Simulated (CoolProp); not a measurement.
R1123 at 293.15 K and 0.276 MPa is compressed adiabatically to 0.604 MPa with isentropic efficiency 0.6. Each further row changes one setting.

Model: reference Helmholtz-energy equation of state, Akasaka 2020, in CoolProp.

```tsv
case	work (kJ/kg)	final temperature (K)	final density (kg/m³)
as stated	[?]	[?]	[?]
efficiency 1	[?]	[?]	[?]
efficiency 0.65	36.0	[?]	[?]
```

Q: Fill in the missing entries.

A: 
- as stated, work (kJ/kg): 39.1
- as stated, final temperature (K): 340.1
- as stated, final density (kg/m³): 18.3
- efficiency 1, work (kJ/kg): 23.4
- efficiency 1, final temperature (K): 323.4
- efficiency 1, final density (kg/m³): 19.4
- efficiency 0.65, final temperature (K): 336.9
- efficiency 0.65, final density (kg/m³): 18.5
